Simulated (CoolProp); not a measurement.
A single-stage vapour-compression cycle with the fluid: evaporating at 243.15 K (dew point), condensing at 264.15 K (bubble point), superheat 0 K, subcooling 8 K, compressor efficiency 0.65, no pressure losses. The same conditions are run with several fluids, on thermodynamics alone (safety and materials aside).

The numbers come from the reference Helmholtz-energy equation of state of each fluid (CHF3 (R23): Penoncello 2003; CH3F (R41): Lemmon 2006; R22: Kamei 1995; R410A: Lemmon 2003; propylene: Lemmon 2013; n-butane: Bücker 2006) in CoolProp. Blends and air are pseudo-pure fits.

```json
[
 {"fluid": "CHF3 (R23)", "cooling COP": "6.80", "pressure ratio": "1.93", "discharge temperature (K)": "285.2", "refrigerating effect (kJ/kg)": "168", "volumetric capacity (kJ/m³)": "7200"},
 {"fluid": "CH3F (R41)", "cooling COP": "6.93", "pressure ratio": "1.93", "discharge temperature (K)": "295.9", "refrigerating effect (kJ/kg)": "(withheld)", "volumetric capacity (kJ/m³)": "6170"},
 {"fluid": "R22", "cooling COP": "(withheld)", "pressure ratio": "2.24", "discharge temperature (K)": "293.3", "refrigerating effect (kJ/kg)": "212", "volumetric capacity (kJ/m³)": "1570"},
 {"fluid": "R410A", "cooling COP": "7.17", "pressure ratio": "2.21", "discharge temperature (K)": "288.9", "refrigerating effect (kJ/kg)": "235", "volumetric capacity (kJ/m³)": "2480"},
 {"fluid": "propylene", "cooling COP": "(withheld)", "pressure ratio": "2.09", "discharge temperature (K)": "284.3", "refrigerating effect (kJ/kg)": "388", "volumetric capacity (kJ/m³)": "1820"},
 {"fluid": "n-butane", "cooling COP": "7.39", "pressure ratio": "2.57", "discharge temperature (K)": "277.9", "refrigerating effect (kJ/kg)": "382", "volumetric capacity (kJ/m³)": "(withheld)"}
]
```

Task: Complete the blanks.

Result: 
- CH3F (R41), refrigerating effect (kJ/kg): 377
- R22, cooling COP: 7.25
- propylene, cooling COP: 7.27
- n-butane, volumetric capacity (kJ/m³): 315
